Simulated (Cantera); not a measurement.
# Premixed flame

A freely propagating, adiabatic, planar premixed flame of 9.68 % C2H6, 22.6 % O2, 67.8 % N2, unburnt at 675 K and 2.30 bar; mixture-averaged transport, grid criteria slope 0.08 and curve 0.16, no radiation.

Cantera simulation using GRI-Mech 3.0 (53 species, 325 reactions); the numbers are that mechanism's predictions, not measurements. Burning velocities carry a grid error of a few per cent, more on coarse grids.

| z (mm) | T (K) | u (m/s) | x C2H6 | x O2 | x CH3 | x CH2O | x CH4 | x NO |
|---|---|---|---|---|---|---|---|---|
| -0.437 | 676 | 1.32 | 0.0963 | 0.224 | <1e-8 | 1.06e-6 | 7.50e-6 | <1e-8 |
| -0.292 | 678 | 1.33 | 0.0957 | 0.223 | <1e-8 | 6.88e-6 | 3.89e-5 | <1e-8 |
| -0.219 | 690 | 1.37 | 0.0947 | 0.220 | 2.74e-8 | 3.66e-5 | 0.000152 | 4.03e-8 |
| -0.146 | 766 | 1.55 | 0.0904 | 0.209 | 1.24e-6 | 0.000336 | 0.000867 | 3.48e-7 |
| -0.0729 | 1191 | 2.53 | 0.0595 | 0.157 | 0.000517 | 0.00265 | 0.00500 | 4.60e-6 |
| -0.0364 | 1604 | 3.54 | 0.0221 | 0.103 | 0.00381 | 0.00272 | 0.00871 | 1.19e-5 |
| 0 | 1976 | 4.49 | 0.00145 | 0.0501 | 0.00502 | 0.000866 | 0.00681 | 2.48e-5 |
| 0.0364 | 2187 | 5.02 | 1.61e-5 | 0.0197 | 0.00226 | 0.000241 | 0.00232 | 4.65e-5 |
| 0.0729 | 2276 | 5.22 | 6.18e-7 | 0.00732 | 0.000886 | 8.78e-5 | 0.000689 | 7.26e-5 |
| 0.146 | 2328 | 5.33 | 1.15e-8 | 0.00121 | 0.000146 | 1.43e-5 | 9.67e-5 | 0.000117 |
| 0.292 | 2349 | 5.37 | <1e-8 | 0.000217 | 8.16e-6 | 7.75e-7 | 5.65e-6 | 0.000165 |
| 0.583 | 2364 | 5.40 | <1e-8 | 0.000132 | 1.39e-7 | 2.00e-8 | 1.09e-7 | 0.000197 |
| 1.17 | 2379 | 5.43 | <1e-8 | 8.09e-5 | <1e-8 | <1e-8 | <1e-8 | 0.000210 |
x: mole fraction of selected species; z is measured from the peak of heat release.

The laminar burning velocity is 131 cm/s and the thermal thickness comes out as 0.146 mm. The peak x(CH3) comes out as 0.00558 and the peak x(CH2O) is 0.00312. The peak x(CH4) is 0.00904 and the grid points is 148.
